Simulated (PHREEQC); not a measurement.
## Metal-bearing waste water: speciation

A solution holds 0.0023 mol Al2(SO4)3 and 0.0002 mol NiCl2 per kg of water, at 25 °C. Closed to the air; pH follows from the charge balance.

Model: ion-association model, wateq4f.dat, run in PHREEQC.

Question: Give the saturation index SI = log(IAP/K) of Morenosite (NiSO4:7H2O), Boehmite (AlOOH), Basaluminite (Al4(OH)10SO4), before anything precipitates. Which could form?

Answer: Morenosite -4.33; Boehmite +0.40; Basaluminite +2.31. Supersaturated: Boehmite, Basaluminite. (pH 4.11.)
